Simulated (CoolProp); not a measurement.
The fluid at 298.15 K and 5.57 MPa (liquid) is heated at constant pressure to 403.3 K. The same conditions are run with several fluids, on thermodynamics alone (safety and materials aside).

Computed with CoolProp (reference Helmholtz-energy equation of state of each fluid (CH3F (R41): Lemmon 2006; R123: Younglove 1994; n-decane: Lemmon 2006; R1234ze(E): Thol 2016; n-octane: Beckmüller 2019)).

**Question.** Rank CH3F (R41), R123, n-decane, R1234ze(E), n-octane by heat (kJ/kg), highest first.

**Answer.** CH3F (R41) (427), n-octane (255), n-decane (252), R1234ze(E) (179), R123 (113)

```json
[
 {"fluid": "CH3F (R41)", "final phase": "gas", "final density (kg/m³)": "67.9"},
 {"fluid": "R123", "final phase": "liquid", "final density (kg/m³)": "1180"},
 {"fluid": "n-decane", "final phase": "liquid", "final density (kg/m³)": "651"},
 {"fluid": "R1234ze(E)", "final phase": "supercritical", "final density (kg/m³)": "579"},
 {"fluid": "n-octane", "final phase": "liquid", "final density (kg/m³)": "617"}
]
```
